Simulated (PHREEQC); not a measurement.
Solution (25 °C): 0.035 mol CuCl2, 0.006 mol H2SO4 and 0.16 mol FeCl3 per kg of water. Closed to the air; pH follows from the charge balance.

The numbers come from PHREEQC with the ion-association model, phreeqc.dat.

Question: Give the saturation index SI = log(IAP/K) of Goethite (FeOOH), Fe(OH)3(a) (Fe(OH)3), before anything precipitates. Which could form?

Answer: Goethite +3.71; Fe(OH)3(a) -2.19. Supersaturated: Goethite. (pH 1.79.)
